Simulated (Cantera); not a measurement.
Source: NASA polynomial tables (part measured, part estimated), evaluated in Cantera. Values are per mole of reaction as written; species without (g) are pure solids or liquids, kept so even where they would boil at 1 bar.

### Question
Between 300 and 725 K, where is each reaction favourable under standard conditions?
- H2O2(g) + Ca(g) → Ca(OH)2

### Answer
- H2O2(g) + Ca(g) → Ca(OH)2: ΔG° is -936 kJ at 300 K and -812 kJ at 725 K; it stays negative (K > 1). ΔH° is -1014 kJ and ΔS° -278 J/K at 725 K.
